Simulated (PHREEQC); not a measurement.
Part of a PHREEQC output (ion-association model, phreeqc.dat) (species under 1e-09 mol/kgw left out):

```
Initial solution 1.

-----------------------------Solution composition------------------------------

	Elements           Molality       Moles

	C(4)              1.710e-03   1.710e-03
	Cl                4.000e-02   4.000e-02
	Mg                2.000e-02   2.000e-02
	Na                3.110e-03   3.110e-03

----------------------------Description of solution----------------------------

                                       pH  =   9.170      Charge balance
                                       pe  =   4.000
    Specific Conductance (µS/cm,  50°C)  = 6936
                        Density (g/cm³)  =   0.98977
                               Volume (L)  =   1.01245
                        Activity of water  =   0.999
                 Ionic strength (mol/kgw)  =   6.006e-02
                       Mass of water (kg)  =   1.000e+00
                 Total alkalinity (eq/kg)  =   3.110e-03
                       Total CO2 (mol/kg)  =   1.710e-03
                       Temperature (°C)  =  50.00
                  Electrical balance (eq)  =  -3.083e-15
 Percent error, 100*(Cat-|An|)/(Cat+|An|)  =  -0.00
                               Iterations  =   7
                                  Total H  = 1.110138e+02
                                  Total O  = 5.551189e+01

----------------------------Distribution of species----------------------------

                                               Log       Log       Log    mole V
   Species          Molality    Activity  Molality  Activity     Gamma  cm³/mol

   OH-             1.022e-04   8.085e-05    -3.990    -4.092    -0.102     -3.48
   H2O             5.551e+01   9.989e-01     1.744    -0.000     0.000     18.23
C(4)          1.710e-03
   HCO3-           7.598e-04   6.162e-04    -3.119    -3.210    -0.091     26.07
   MgCO3           7.066e-04   7.164e-04    -3.151    -3.145     0.006    -17.10
   CO3-2           1.410e-04   6.098e-05    -3.851    -4.215    -0.364     -4.32
   MgHCO3+         8.985e-05   7.157e-05    -4.046    -4.145    -0.099      6.04
   NaCO3-          1.132e-05   9.082e-06    -4.946    -5.042    -0.096      0.57
   CO2             7.945e-07   8.055e-07    -6.100    -6.094     0.006     35.66
   NaHCO3          7.494e-07   7.598e-07    -6.125    -6.119     0.006      1.80
Cl            4.000e-02
   Cl-             4.000e-02   3.177e-02    -1.398    -1.498    -0.100     18.48
Mg            2.000e-02
   Mg+2            1.876e-02   8.386e-03    -1.727    -2.076    -0.350    -22.08
   MgCO3           7.066e-04   7.164e-04    -3.151    -3.145     0.006    -17.10
   MgOH+           4.397e-04   3.610e-04    -3.357    -3.442    -0.086     (0)
   MgHCO3+         8.985e-05   7.157e-05    -4.046    -4.145    -0.099      6.04
Na            3.110e-03
   Na+             3.098e-03   2.499e-03    -2.509    -2.602    -0.093     -0.24
   NaCO3-          1.132e-05   9.082e-06    -4.946    -5.042    -0.096      0.57
   NaHCO3          7.494e-07   7.598e-07    -6.125    -6.119     0.006      1.80

------------------------------Saturation indices-------------------------------

  Phase               SI** log IAP   log K(323 K,   1 atm)

  CO2(g)           -4.38     -6.09   -1.71  CO2
  H2(g)           -26.45    -29.59   -3.14  H2
  H2O(g)           -0.92     -0.00    0.92  H2O
  Halite           -5.69     -4.10    1.59  NaCl
  O2(g)           -22.73    -25.76   -3.03  O2

**For a gas, SI = log10(fugacity). Fugacity = pressure * phi / 1 atm.
  For ideal gases, phi = 1.
```

### Question
What share of the Mg does its main species hold, and what mean charge does dissolved Mg carry?

### Answer
Mg+2 holds 94 % of the Mg; over all its species the charge per Mg is 1.90.

Precipitation was switched off in this run. Away from 25 °C the constants follow the database's enthalpies or fits; those with neither stay at their 25 °C values. Rows of some solids may be left out of the saturation table. The pe isn't typed and stays at its default of 4, so the indices of metals, sulfur and redox gases mean little. Solids whose constants lack an enthalpy keep their 25 °C log K in the table.
